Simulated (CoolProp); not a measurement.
The fluid at 298.15 K and 3.99 MPa is throttled through a valve to 1.51 MPa with no heat exchange. The same conditions are run with several fluids, on thermodynamics alone (safety and materials aside).

Values from CoolProp's reference Helmholtz-energy equation of state of each fluid (octamethyltrisiloxane (MDM): Thol 2017; R1234yf: Lemmon 2022; c-C4F8 (RC318): Platzer 1990; fluoroethane (R161): Wu 2012; R245ca: Zhou 2016). The equations of Platzer and Polt are older, rougher fits.

```csv
fluid,temperature change (K),final density (kg/m³)
octamethyltrisiloxane (MDM),+1.1,___
R1234yf,+0.1,1100
c-C4F8 (RC318),___,___
fluoroethane (R161),___,713
R245ca,+0.6,___
```

What belongs in the gaps?


- octamethyltrisiloxane (MDM), final density (kg/m³): 816
- c-C4F8 (RC318), temperature change (K): +0.4
- c-C4F8 (RC318), final density (kg/m³): 1510
- fluoroethane (R161), temperature change (K): +0.2
- R245ca, final density (kg/m³): 1390
